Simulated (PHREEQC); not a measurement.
PHREEQC input (ion-association model, phreeqc.dat):

```
SOLUTION 1
  temp 20
  units mmol/kgw
  pH 7 charge
  C(4) 1.5
  Na 1.5
  K 0.32
END
```

Output:

```
Initial solution 1.

-----------------------------Solution composition------------------------------

	Elements           Molality       Moles

	C(4)              1.500e-03   1.500e-03
	K                 3.200e-04   3.200e-04
	Na                1.500e-03   1.500e-03

----------------------------Description of solution----------------------------

                                       pH  =   9.677      Charge balance
                                       pe  =   4.000
    Specific Conductance (µS/cm,  20°C)  = 169
                        Density (g/cm³)  =   0.99831
                               Volume (L)  =   1.00183
                        Activity of water  =   1.000
                 Ionic strength (mol/kgw)  =   2.095e-03
                       Mass of water (kg)  =   1.000e+00
                 Total alkalinity (eq/kg)  =   1.820e-03
                       Total CO2 (mol/kg)  =   1.500e-03
                       Temperature (°C)  =  20.00
                  Electrical balance (eq)  =  -1.745e-11
 Percent error, 100*(Cat-|An|)/(Cat+|An|)  =  -0.00
                               Iterations  =   7
                                  Total H  = 1.110137e+02
                                  Total O  = 5.551075e+01

----------------------------Distribution of species----------------------------

                                               Log       Log       Log    mole V
   Species          Molality    Activity  Molality  Activity     Gamma  cm³/mol

   OH-             3.423e-05   3.254e-05    -4.466    -4.488    -0.022     -4.32
   H+              2.205e-10   2.103e-10    -9.657    -9.677    -0.020      0.00
   H2O             5.551e+01   9.999e-01     1.744    -0.000     0.000     18.05
C(4)          1.500e-03
   HCO3-           1.212e-03   1.154e-03    -2.916    -2.938    -0.021     24.29
   CO3-2           2.814e-04   2.310e-04    -3.551    -3.636    -0.086     -5.69
   NaCO3-          4.975e-06   4.731e-06    -5.303    -5.325    -0.022     -1.52
   NaHCO3          9.487e-07   9.492e-07    -6.023    -6.023     0.000      1.80
   CO2             5.845e-07   5.847e-07    -6.233    -6.233     0.000     34.19
   (CO2)2          5.293e-15   5.295e-15   -14.276   -14.276     0.000     68.37
H(0)          6.587e-31
   H2              3.294e-31   3.295e-31   -30.482   -30.482     0.000     28.61
K             3.200e-04
   K+              3.200e-04   3.042e-04    -3.495    -3.517    -0.022      8.85
Na            1.500e-03
   Na+             1.494e-03   1.421e-03    -2.826    -2.847    -0.022     -1.74
   NaCO3-          4.975e-06   4.731e-06    -5.303    -5.325    -0.022     -1.52
   NaHCO3          9.487e-07   9.492e-07    -6.023    -6.023     0.000      1.80
   NaOH            4.623e-18   4.626e-18   -17.335   -17.335     0.000     (0)
O(0)          1.753e-33
   O2              8.767e-34   8.771e-34   -33.057   -33.057     0.000     29.98

------------------------------Saturation indices-------------------------------

  Phase               SI** log IAP   log K(293 K,   1 atm)

  CO2(g)           -4.83     -6.23   -1.41  CO2
  H2(g)           -27.39    -30.48   -3.09  H2
  H2O(g)           -1.63     -0.00    1.63  H2O
  O2(g)           -30.20    -33.06   -2.85  O2

**For a gas, SI = log10(fugacity). Fugacity = pressure * phi / 1 atm.
  For ideal gases, phi = 1.
```

Precipitation was switched off in this run. Rows of some solids may be left out of the saturation table. The pe isn't typed and stays at its default of 4, so the indices of metals, sulfur and redox gases mean little.
